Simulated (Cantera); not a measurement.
An isothermal, constant-pressure homogeneous reactor starts with 1.09 % C₂H₆, 0.207 % O₂, 98.7 % N₂, equivalence ratio 18, at 1500 K and 0.510 bar.

Model: GRI-Mech 3.0 (53 species, 325 reactions), integrated in Cantera. GRI-Mech 3.0 stops at C3 and has no aromatics, soot or wall deposition, so with more carbon than oxygen in the feed, carbon stays in small species such as C2H2 where larger ones or solid carbon would form.

Question: Predict: x(C₂H₆) at 4.00 s; x(C₂H₂) at 4.00 s; x(CO₂) at 4.00 s; x(CH₂O) at 4.00 s.

Answer: 
```json
{
  "x(C₂H₆) at 4.00 s": "2.13e-7 (gas-phase equilibrium 3.33e-10)",
  "x(C₂H₂) at 4.00 s": "0.00878 (gas-phase equilibrium 0.000981)",
  "x(CO₂) at 4.00 s": "7.79e-5 (gas-phase equilibrium 8.00e-11)",
  "x(CH₂O) at 4.00 s": "1.89e-9 (gas-phase equilibrium 2.10e-11)"
}
```
